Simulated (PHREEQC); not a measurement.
0.018 g of hydrous ferric oxide (600 m²/g; 0.2 weak and 0.005 strong sites per Fe, Dzombak-Morel constants, diffuse double layer) in 1 kg of water with 0.01 mol/kgw of an inert sodium salt and 0.022 mmol/kgw CuCl2, 0.0031 mmol/kgw H3BO3 and 0.00053 mmol/kgw NaH2PO4, at 25 °C; the pH is set by adding NaOH or the inert anion's acid. O2 is buffered at 0.21 atm. The system is closed to CO2. Nothing may precipitate in this run.

Base run: PHREEQC, ion-association model, wateq4f.dat. Each further column changes one thing. The table gives Cu sorbed (%).

```tsv
pH	base	no electrostatic term (-no_edl)	background salt from 0.01 to 0.001 mol/kgw	oxide from 0.018 to 0.09 g/kgw
4	0.2	0.3	0.1	0.9
4.75	2.6	4.6	…	…
5.12	6.2	12.1	5.4	26.6
5.88	30.9	67.9	27.4	77.8
6.25	49.8	89.5	45.3	93.0
7	72.6	98.7	67.9	99.2
7.75	72.5	97.9	…	99.4
8.12	71.1	…	69.4	99.4
8.88	68.7	77.1	68.5	99.3
9.25	67.4	52.8	…	99.2
10	64.7	9.2	66.5	99.0
```

**Question.** What belongs in the gaps?

**Answer.** 
- 4.75, background salt from 0.01 to 0.001 mol/kgw: 2.1
- 4.75, oxide from 0.018 to 0.09 g/kgw: 11.9
- 7.75, background salt from 0.01 to 0.001 mol/kgw: 69.8
- 8.12, no electrostatic term (-no_edl): 95.9
- 9.25, background salt from 0.01 to 0.001 mol/kgw: 67.8

In at least one series the solution becomes supersaturated in solids that the run did not let form, among them Tenorite. H3PO4, which wateq4f.dat lacks, is added to it with the constant of phreeqc.dat. The database has no phosphate complexes of Cu. The database's constant for dissolved Cu(OH)2 is higher than later reviews accept.
